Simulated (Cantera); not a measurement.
An isothermal, constant-pressure homogeneous reactor starts with C2H6 : O2 : N2 = 0.01 : 0.035 : 1 (molar parts), at 1000 K and 760 Torr.

Cantera simulation using GRI-Mech 3.0 (53 species, 325 reactions); the numbers are that mechanism's predictions, not measurements. The temperature is held fixed by assumption; the heat of reaction is taken as removed at once.

One state of this run: x C2H6 = <1e-12; x O2 = 1.11e-5; x H2O = 0.0286; x C2H4 = <1e-12; x NO2 = 1.46e-10; x CO = 7.43e-6. x: mole fraction; the columns are a selection and need not sum to one.

Q: Which value of t (s) does it belong to?
(A) 0.00164
(B) 23.0
(C) 90.0
(D) 5.88

A: B, 23.0
